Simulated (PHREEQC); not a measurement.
Part of a PHREEQC output (ion-association model, phreeqc.dat) (species under 1e-09 mol/kgw left out):

```
Initial solution 1.

-----------------------------Solution composition------------------------------

	Elements           Molality       Moles

	Ca                8.600e-03   8.600e-03
	Cl                1.720e-02   1.720e-02
	F                 2.600e-03   2.600e-03
	Na                2.972e-03   2.972e-03
	S(6)              7.660e-04   7.660e-04
	Zn                5.800e-04   5.800e-04

----------------------------Description of solution----------------------------

                                       pH  =   6.460      Charge balance
                                       pe  =   4.000
    Specific Conductance (µS/cm,  25°C)  = 2337
                        Density (g/cm³)  =   0.99807
                               Volume (L)  =   1.00312
                        Activity of water  =   0.999
                 Ionic strength (mol/kgw)  =   3.027e-02
                       Mass of water (kg)  =   1.000e+00
                 Total alkalinity (eq/kg)  =   9.616e-16
                       Temperature (°C)  =  25.00
                  Electrical balance (eq)  =  -1.345e-14
 Percent error, 100*(Cat-|An|)/(Cat+|An|)  =  -0.00
                               Iterations  =   4
                                  Total H  = 1.110124e+02
                                  Total O  = 5.550928e+01

----------------------------Distribution of species----------------------------

                                               Log       Log       Log    mole V
   Species          Molality    Activity  Molality  Activity     Gamma  cm³/mol

   H+              3.967e-07   3.467e-07    -6.402    -6.460    -0.059      0.00
   OH-             3.460e-08   2.918e-08    -7.461    -7.535    -0.074     -3.94
   H2O             5.551e+01   9.994e-01     1.744    -0.000     0.000     18.07
Ca            8.600e-03
   Ca+2            8.381e-03   4.490e-03    -2.077    -2.348    -0.271    -17.73
   CaSO4           2.194e-04   2.210e-04    -3.659    -3.656     0.003      7.50
   CaOH+           2.530e-09   2.148e-09    -8.597    -8.668    -0.071     (0)
Cl            1.720e-02
   Cl-             1.719e-02   1.453e-02    -1.765    -1.838    -0.073     18.21
   ZnCl+           1.312e-05   1.111e-05    -4.882    -4.954    -0.072    -13.90
   ZnOHCl          3.914e-07   3.941e-07    -6.407    -6.404     0.003     (0)
   ZnCl2           1.679e-07   1.690e-07    -6.775    -6.772     0.003    102.03
   ZnCl3-          3.254e-09   2.755e-09    -8.488    -8.560    -0.072     16.89
F             2.600e-03
   F-              2.585e-03   2.181e-03    -2.587    -2.661    -0.074     -1.18
   ZnF+            1.031e-05   8.753e-06    -4.987    -5.058    -0.071     (0)
   NaF             3.148e-06   3.170e-06    -5.502    -5.499     0.003      7.26
   HF              1.126e-06   1.134e-06    -5.949    -5.946     0.003     12.50
   HF2-            1.117e-08   9.486e-09    -7.952    -8.023    -0.071     22.20
Na            2.972e-03
   Na+             2.965e-03   2.526e-03    -2.528    -2.597    -0.069     -1.28
   NaSO4-          4.096e-06   3.504e-06    -5.388    -5.455    -0.068     14.99
   NaF             3.148e-06   3.170e-06    -5.502    -5.499     0.003      7.26
S(6)          7.660e-04
   SO4-2           5.240e-04   2.767e-04    -3.281    -3.558    -0.277     15.05
   CaSO4           2.194e-04   2.210e-04    -3.659    -3.656     0.003      7.50
   ZnSO4           1.831e-05   1.843e-05    -4.737    -4.734     0.003     21.71
   NaSO4-          4.096e-06   3.504e-06    -5.388    -5.455    -0.068     14.99
   Zn(SO4)2-2      7.971e-08   4.147e-08    -7.098    -7.382    -0.284    -12.38
   HSO4-           1.098e-08   9.327e-09    -7.959    -8.030    -0.071     40.41
Zn            5.800e-04
   Zn+2            5.365e-04   2.842e-04    -3.270    -3.546    -0.276    -24.96
   ZnSO4           1.831e-05   1.843e-05    -4.737    -4.734     0.003     21.71
   ZnCl+           1.312e-05   1.111e-05    -4.882    -4.954    -0.072    -13.90
   ZnF+            1.031e-05   8.753e-06    -4.987    -5.058    -0.071     (0)
   ZnOH+           1.058e-06   8.983e-07    -5.976    -6.047    -0.071     (0)
   ZnOHCl          3.914e-07   3.941e-07    -6.407    -6.404     0.003     (0)
   ZnCl2           1.679e-07   1.690e-07    -6.775    -6.772     0.003    102.03
   Zn(SO4)2-2      7.971e-08   4.147e-08    -7.098    -7.382    -0.284    -12.38
   Zn(OH)2         2.953e-08   2.974e-08    -7.530    -7.527     0.003     (0)
   ZnCl3-          3.254e-09   2.755e-09    -8.488    -8.560    -0.072     16.89

------------------------------Saturation indices-------------------------------

  Phase               SI** log IAP   log K(298 K,   1 atm)

  Fluorite          2.93     -7.67  -10.60  CaF2
  Gypsum           -1.33     -5.91   -4.58  CaSO4:2H2O
  H2(g)           -20.97    -24.07   -3.10  H2
  H2O(g)           -1.50     -0.00    1.50  H2O
  Halite           -6.01     -4.44    1.57  NaCl
  O2(g)           -41.35    -44.24   -2.89  O2
  Zn(OH)2(e)       -2.13      9.37   11.50  Zn(OH)2

**For a gas, SI = log10(fugacity). Fugacity = pressure * phi / 1 atm.
  For ideal gases, phi = 1.
```

Problem. What share of the Zn does its main species hold, and what mean charge does dissolved Zn carry?

Solution. Zn+2 holds 93 % of the Zn; over all its species the charge per Zn is 1.89.

Precipitation was switched off in this run. Saturation is exceeded, for instance for Fluorite; the values hold only as long as no solid forms. Rows of some solids may be left out of the saturation table. The pe isn't typed and stays at its default of 4, so the indices of metals, sulfur and redox gases mean little.
